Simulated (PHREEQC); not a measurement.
PHREEQC input (ion-association model, phreeqc.dat):

```
SOLUTION 1
  temp 25
  units mol/kgw
  pH 7 charge
  C(4) 0.031
  K 0.031
  F 0.00068
  Na 0.14068
  Cl 0.14
END
```

Output (species under 1e-10 mol/kgw left out):

```
Initial solution 1.

-----------------------------Solution composition------------------------------

	Elements           Molality       Moles

	C(4)              3.100e-02   3.100e-02
	Cl                1.400e-01   1.400e-01
	F                 6.800e-04   6.800e-04
	K                 3.100e-02   3.100e-02
	Na                1.407e-01   1.407e-01

----------------------------Description of solution----------------------------

                                       pH  =   7.956      Charge balance
                                       pe  =   4.000
    Specific Conductance (µS/cm,  25°C)  = 16997
                        Density (g/cm³)  =   1.00483
                               Volume (L)  =   1.00645
                        Activity of water  =   0.994
                 Ionic strength (mol/kgw)  =   1.705e-01
                       Mass of water (kg)  =   1.000e+00
                 Total alkalinity (eq/kg)  =   3.100e-02
                       Total CO2 (mol/kg)  =   3.100e-02
                       Temperature (°C)  =  25.00
                  Electrical balance (eq)  =   6.107e-11
 Percent error, 100*(Cat-|An|)/(Cat+|An|)  =   0.00
                               Iterations  =   6
                                  Total H  = 1.110424e+02
                                  Total O  = 5.559870e+01

----------------------------Distribution of species----------------------------

                                               Log       Log       Log    mole V
   Species          Molality    Activity  Molality  Activity     Gamma  cm³/mol

   OH-             1.263e-06   9.094e-07    -5.898    -6.041    -0.143     -3.56
   H+              1.376e-08   1.106e-08    -7.861    -7.956    -0.095      0.00
   H2O             5.551e+01   9.942e-01     1.744    -0.003     0.000     18.07
C(4)          3.100e-02
   HCO3-           2.872e-02   2.171e-02    -1.542    -1.663    -0.122     25.43
   NaHCO3          1.235e-03   1.284e-03    -2.908    -2.891     0.017      1.80
   CO2             5.223e-04   5.432e-04    -3.282    -3.265     0.017     34.43
   CO3-2           2.819e-04   9.202e-05    -3.550    -4.036    -0.486     -3.75
   NaCO3-          2.392e-04   1.802e-04    -3.621    -3.744    -0.123      0.13
   (CO2)2          5.208e-09   5.417e-09    -8.283    -8.266     0.017     68.87
Cl            1.400e-01
   Cl-             1.400e-01   1.018e-01    -0.854    -0.992    -0.138     18.43
F             6.800e-04
   F-              6.527e-04   4.698e-04    -3.185    -3.328    -0.143     -0.96
   NaF             2.734e-05   2.844e-05    -4.563    -4.546     0.017      7.26
   HF              7.495e-09   7.796e-09    -8.125    -8.108     0.017     12.50
K             3.100e-02
   K+              3.100e-02   2.245e-02    -1.509    -1.649    -0.140      9.32
Na            1.407e-01
   Na+             1.392e-01   1.052e-01    -0.856    -0.978    -0.122     -0.97
   NaHCO3          1.235e-03   1.284e-03    -2.908    -2.891     0.017      1.80
   NaCO3-          2.392e-04   1.802e-04    -3.621    -3.744    -0.123      0.13
   NaF             2.734e-05   2.844e-05    -4.563    -4.546     0.017      7.26

------------------------------Saturation indices-------------------------------

  Phase               SI** log IAP   log K(298 K,   1 atm)

  CO2(g)           -1.80     -3.27   -1.47  CO2
  H2(g)           -23.96    -27.06   -3.10  H2
  H2O(g)           -1.51     -0.00    1.50  H2O
  Halite           -3.54     -1.97    1.57  NaCl
  O2(g)           -35.37    -38.26   -2.89  O2
  Sylvite          -3.54     -2.64    0.90  KCl

**For a gas, SI = log10(fugacity). Fugacity = pressure * phi / 1 atm.
  For ideal gases, phi = 1.
```

This is a speciation only: nothing precipitates in the calculation. Rows of some solids may be left out of the saturation table. The pe isn't typed and stays at its default of 4, so the indices of metals, sulfur and redox gases mean little.
